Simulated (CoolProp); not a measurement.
The fluid at 293.15 K and 1.95 MPa is compressed adiabatically to 6.12 MPa with isentropic efficiency 0.6. The same conditions are run with several fluids, on thermodynamics alone (safety and materials aside).

Computed with CoolProp (reference Helmholtz-energy equation of state of each fluid (CHF3 (R23): Penoncello 2003; C2F6 (R116): Lemmon 2006; CF4 (R14): Platzer 1990; methane: Setzmann 1991; CH3F (R41): Lemmon 2006)). The equations of Platzer and Polt are older, rougher fits.

Question: Rank CHF3 (R23), C2F6 (R116), CF4 (R14), methane, CH3F (R41) by work (kJ/kg), highest first.

Answer: methane (321), CH3F (R41) (123), CHF3 (R23) (58.3), CF4 (R14) (52.4), C2F6 (R116) (22.9)

| fluid | final temperature (K) | final density (kg/m³) |
|---|---|---|
| CHF3 (R23) | 384.7 | 165 |
| C2F6 (R116) | 348.7 | 480 |
| CF4 (R14) | 373.7 | 187 |
| methane | 430.1 | 27.8 |
| CH3F (R41) | 409.7 | 73.9 |
